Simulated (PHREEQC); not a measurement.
## Metal-bearing waste water

Consider water at 5 °C with 0.12 mol/kgw FeSO4, 0.0032 mol/kgw CuCl2 and 9.6e-05 mol/kgw NaF. Closed to the air; pH follows from the charge balance.

Model: ion-association model, wateq4f.dat, run in PHREEQC.

Question: Give the saturation index SI = log(IAP/K) of Melanterite (FeSO4:7H2O), Tenorite (CuO), Cu(OH)2 (Cu(OH)2), Atacamite (Cu2(OH)3Cl), Chalcanthite (CuSO4:5H2O), before anything precipitates. Which could form?

Answer: Melanterite -0.91; Tenorite -0.50; Cu(OH)2 -1.52; Atacamite -0.46; Chalcanthite -2.32. All of them are undersaturated. (pH 5.62.)

Constants without temperature data keep their 25 °C values here. Fluoro complexes past AlF4- and FeF3 are missing from the database.
